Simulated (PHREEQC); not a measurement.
PHREEQC input (ion-association model, wateq4f.dat):

```
SOLUTION 1
  temp 38
  units mol/kgw
  pH 7 charge
  F 0.01332
  Cs 0.00032
  Si 0.00046
  C(4) 1 CO2(g) -2
END
```

Output (species under 1e-10 mol/kgw left out):

```
Initial solution 1.

-----------------------------Solution composition------------------------------

	Elements           Molality       Moles

	C(4)              2.476e-04   2.476e-04  Equilibrium with CO2(g)
	Cs                3.200e-04   3.200e-04
	F                 1.332e-02   1.332e-02
	Si                4.600e-04   4.600e-04

----------------------------Description of solution----------------------------

                                       pH  =   2.614      Charge balance
                                       pe  =   4.000
                        Activity of water  =   1.000
                 Ionic strength (mol/kgw)  =   3.358e-03
                       Mass of water (kg)  =   1.000e+00
                 Total alkalinity (eq/kg)  =  -1.300e-02
                       Total CO2 (mol/kg)  =   2.476e-04
                       Temperature (°C)  =  38.00
                  Electrical balance (eq)  =  -2.358e-12
 Percent error, 100*(Cat-|An|)/(Cat+|An|)  =  -0.00
                               Iterations  =  22
                                  Total H  = 1.110236e+02
                                  Total O  = 5.550671e+01

----------------------------Distribution of species----------------------------

                                               Log       Log       Log    mole V
   Species          Molality    Activity  Molality  Activity     Gamma  cm³/mol

   H+              2.578e-03   2.429e-03    -2.589    -2.614    -0.026      0.00
   H2O             5.551e+01   9.998e-01     1.744    -0.000     0.000     18.14
C(4)          2.476e-04
   CO2             2.475e-04   2.477e-04    -3.606    -3.606     0.000     (0)
   HCO3-           5.418e-08   5.087e-08    -7.266    -7.294    -0.027     (0)
Cs            3.200e-04
   Cs+             3.200e-04   3.000e-04    -3.495    -3.523    -0.028     (0)
F             1.332e-02
   HF              8.296e-03   8.303e-03    -2.081    -2.081     0.000     (0)
   F-              1.913e-03   1.792e-03    -2.718    -2.747    -0.028     (0)
   SiF6-2          4.594e-04   3.562e-04    -3.338    -3.448    -0.110     (0)
   H2F2            1.111e-04   1.111e-04    -3.954    -3.954     0.000     (0)
   HF2-            6.608e-05   6.190e-05    -4.180    -4.208    -0.028     (0)
Si            4.600e-04
   SiF6-2          4.594e-04   3.562e-04    -3.338    -3.448    -0.110     (0)
   H4SiO4          6.402e-07   6.407e-07    -6.194    -6.193     0.000     (0)

------------------------------Saturation indices-------------------------------

  Phase               SI** log IAP   log K(311 K,   1 atm)

  Chalcedony       -2.79     -6.19   -3.41  SiO2
  CO2(g)           -2.00     -3.61   -1.61  CO2
  Cristobalite     -2.77     -6.19   -3.42  SiO2
  H2(g)           -13.23    -16.43   -3.20  H2
  H2O(g)           -1.19     -0.00    1.19  H2O
  O2(g)           -52.52    -55.49   -2.97  O2
  Quartz           -2.40     -6.19   -3.80  SiO2
  Silicagel        -3.31     -6.19   -2.88  SiO2
  SiO2(a)          -3.58     -6.19   -2.61  SiO2

**For a gas, SI = log10(fugacity). Fugacity = pressure * phi / 1 atm.
  For ideal gases, phi = 1.
```

Precipitation was switched off in this run. Complexes and solids missing from the database can't appear. Constants without temperature data keep their 25 °C values here. SiF6-2 is the database's only silicon fluoride. Rows of some solids may be left out of the saturation table. The pe isn't typed and stays at its default of 4, so the indices of metals, sulfur and redox gases mean little. Solids whose constants lack an enthalpy keep their 25 °C log K in the table.
